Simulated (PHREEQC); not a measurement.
City or well water (model solution)

Model water analysis in mmol/kgw, 25 °C, pH 6.8, pe 0.6: Na 2.36; K 2.88; Ca 1.98; Mg 0.9; Cl 3.04; S(6) 1.18; Alkalinity (meq/kgw) 5.46; Ba 0.00484; Sr 0.0438; F 0.0458.

Valence states are taken as typed.

All values are PHREEQC results (ion-association model, wateq4f.dat), not measurements.

Precipitation was switched off in this run.

**Question.** What ionic strength does the model give?

**Answer.** ionic strength 0.0140 mol/kgw.

**Question.** In which forms is Ca present?

**Answer.** Ca+2 89 %, CaSO4 6.7 %, CaHCO3+ 3.8 % of the Ca.

Examples of supersaturated solids here: Barite. Others may be too.
